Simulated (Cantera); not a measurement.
Feed: 1 mol PbO, 0.68 mol CH4, 0.39 mol N2, 2.3 mol CO, held at 1.00 bar.

Equilibrium computed with Cantera from the NASA thermochemical tables; the gas is ideal and each condensed phase is pure. Candidate condensed phases: C, C6H6, C7H8, C8H18, H2O, Pb, PbO, PbO2, Pb3O4; 139 gas species. Kinetics and transport are ignored.

### Question
At 1875 K, list the 7 most abundant gas species with their mole fractions, and the condensed phases.

### Answer
CO 0.499, H2 0.202, Pb 0.174, N2 0.0681, H2O 0.0349, CO2 0.0209, H 0.000295. Condensed: gas only.
